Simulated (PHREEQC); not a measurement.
PHREEQC input (ion-association model, phreeqc.dat):

```
SOLUTION 1
  temp 85
  units mol/kgw
  pH 7 charge
  N(5) 0.46
  Cu(2) 0.23
  Cl 0.002
  Na 0.002
END
```

Output (species under 1e-12 mol/kgw left out):

```
Initial solution 1.

-----------------------------Solution composition------------------------------

	Elements           Molality       Moles

	Cl                2.000e-03   2.000e-03
	Cu(2)             2.300e-01   2.300e-01
	N(5)              4.600e-01   4.600e-01
	Na                2.000e-03   2.000e-03

----------------------------Description of solution----------------------------

                                       pH  =   3.396      Charge balance
                                       pe  =   4.000
    Specific Conductance (µS/cm,  85°C)  = 85341
                        Density (g/cm³)  =   1.00156
                               Volume (L)  =   1.04164
                        Activity of water  =   0.988
                 Ionic strength (mol/kgw)  =   6.894e-01
                       Mass of water (kg)  =   1.000e+00
                 Total alkalinity (eq/kg)  =  -7.814e-16
                       Temperature (°C)  =  85.00
                  Electrical balance (eq)  =   9.446e-15
 Percent error, 100*(Cat-|An|)/(Cat+|An|)  =   0.00
                               Iterations  =   8
                                  Total H  = 1.110135e+02
                                  Total O  = 5.688677e+01

----------------------------Distribution of species----------------------------

                                               Log       Log       Log    mole V
   Species          Molality    Activity  Molality  Activity     Gamma  cm³/mol

   H+              5.490e-04   4.016e-04    -3.260    -3.396    -0.136      0.00
   OH-             1.375e-09   7.880e-10    -8.862    -9.103    -0.242     -2.81
   H2O             5.551e+01   9.882e-01     1.744    -0.005     0.000     18.60
Cl            2.000e-03
   CuCl+           1.156e-03   6.876e-04    -2.937    -3.163    -0.226     -5.35
   Cl-             8.433e-04   5.016e-04    -3.074    -3.300    -0.226     18.34
   CuCl2           2.712e-07   3.179e-07    -6.567    -6.498     0.069     68.41
   CuCl3-          2.305e-12   1.371e-12   -11.637   -11.863    -0.226     (0)
Cu(2)         2.300e-01
   Cu+2            2.283e-01   4.413e-02    -0.642    -1.355    -0.714    -26.36
   CuCl+           1.156e-03   6.876e-04    -2.937    -3.163    -0.226     -5.35
   Cu2(OH)2+2      2.736e-04   7.352e-05    -3.563    -4.134    -0.571     (0)
   CuOH+           1.826e-06   1.086e-06    -5.738    -5.964    -0.226     (0)
   CuCl2           2.712e-07   3.179e-07    -6.567    -6.498     0.069     68.41
   Cu(OH)2         4.763e-09   5.583e-09    -8.322    -8.253     0.069     (0)
   CuCl3-          2.305e-12   1.371e-12   -11.637   -11.863    -0.226     (0)
N(5)          4.600e-01
   NO3-            4.600e-01   2.527e-01    -0.337    -0.597    -0.260     33.12
Na            2.000e-03
   Na+             2.000e-03   1.362e-03    -2.699    -2.866    -0.167      0.96

------------------------------Saturation indices-------------------------------

  Phase               SI** log IAP   log K(358 K,   1 atm)

  H2(g)           -15.04    -18.16   -3.12  H2
  H2O(g)           -0.25     -0.01    0.25  H2O
  Halite           -7.78     -6.17    1.61  NaCl
  O2(g)           -36.84    -39.95   -3.11  O2

**For a gas, SI = log10(fugacity). Fugacity = pressure * phi / 1 atm.
  For ideal gases, phi = 1.
```

No solid was allowed to form. Species that the database lacks are ignored. At this temperature some constants are extrapolated from 25 °C, and those without enthalpy data are left unchanged. Rows of some solids may be left out of the saturation table. The pe isn't typed and stays at its default of 4, so the indices of metals, sulfur and redox gases mean little. Solids whose constants lack an enthalpy keep their 25 °C log K in the table.
